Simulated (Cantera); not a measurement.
A perfectly stirred reactor is fed with 7.13 % C₂H₄, 19.5 % O₂, 73.4 % N₂, equivalence ratio 1.1, at 1.00 atm; it is adiabatic with a 400 K inlet, and is followed from long to short residence time, starting on the burning branch (τ in s: 0.17, 0.067, 0.026, 0.01, 0.004, 0.0015, 0.0006, 0.00023, 9.2e-05, 3.6e-05, 1.4e-05).

Computed with Cantera and GRI-Mech 3.0 (53 species, 325 reactions). GRI-Mech 3.0 was tuned for natural gas; its chemistry of ethylene as a main component is partial and can be far from experiment.

x: mole fraction; the columns are a selection and need not sum to one.

| τ (s) | T (K) | x C₂H₄ | x O₂ | x CH₂ | x CH₂CO | x CO₂ | x N₂O |
|---|---|---|---|---|---|---|---|
| 0.17 | 2426 | 4.60e-7 | 0.00413 | 6.48e-8 | 8.75e-8 | 0.0972 | 1.44e-7 |
| 0.067 | 2416 | 1.10e-6 | 0.00466 | 1.53e-7 | 2.16e-7 | 0.0964 | 1.48e-7 |
| 0.026 | 2396 | 2.52e-6 | 0.00572 | 3.40e-7 | 5.36e-7 | 0.0947 | 1.47e-7 |
| 0.010 | 2357 | 5.46e-6 | 0.00755 | 6.93e-7 | 1.33e-6 | 0.0916 | 1.36e-7 |
| 0.0040 | 2301 | 1.10e-5 | 0.0100 | 1.27e-6 | 3.16e-6 | 0.0875 | (withheld) |
| 0.0015 | 2224 | 2.35e-5 | 0.0131 | 2.31e-6 | 7.80e-6 | 0.0823 | (withheld) |
| 0.00060 | 2145 | 5.00e-5 | 0.0162 | 4.13e-6 | 1.78e-5 | 0.0775 | 9.41e-8 |
| 0.00023 | 2063 | 0.000120 | 0.0198 | 8.08e-6 | 4.27e-5 | 0.0722 | 8.83e-8 |
| 9.2e-5 | 1983 | 0.000314 | 0.0248 | 1.70e-5 | 0.000107 | 0.0648 | 8.39e-8 |
| 3.6e-5 | 1856 | 0.00122 | 0.0381 | 4.33e-5 | 0.000360 | 0.0475 | (withheld) |
| 1.4e-5 | 400 | 0.0713 | 0.195 | <1e-12 | <1e-12 | <1e-12 | <1e-12 |

### Question
What belongs in the gaps?

### Answer

- 0.0040, x N₂O: 1.19e-7
- 0.0015, x N₂O: 1.03e-7
- 3.6e-5, x N₂O: 7.18e-8
